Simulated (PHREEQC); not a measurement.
Predominance of As at 25 °C: total As 2e-05 mol/kgw, Cl 0.00049, in an inert sodium salt; pH is set by adding NaOH or an inert acid, and the ionic strength runs from 0.0025 to 0.14 mol/kgw over the map. No CO2 enters from the air. The second axis is pe, inside the stability field of water, with full redox equilibrium. Only these solids could form: Arsenolite, As_native.  Each point names the form that holds most of the As.

All values are PHREEQC results (ion-association model, wateq4f.dat), not measurements.

At pe = 2, how does the predominant form change with pH (grid from 1 to 13, step 1)?

H3AsO3 (aq) at pH 1 to 5; H2AsO4- at pH 6 to 7; HAsO4-2 at pH 8 to 11; AsO4-3 at pH 12 to 13.

At pe = 9.5, how does the predominant form change with pH (grid from 1 to 10, step 1)?

H3AsO4 (aq) at pH 1 to 2; H2AsO4- at pH 3 to 7; HAsO4-2 at pH 8 to 10.

Phases and species missing from the database can't appear, and slow reactions may keep a real system off this map.  Bromine and chlorine redox is not in the database.
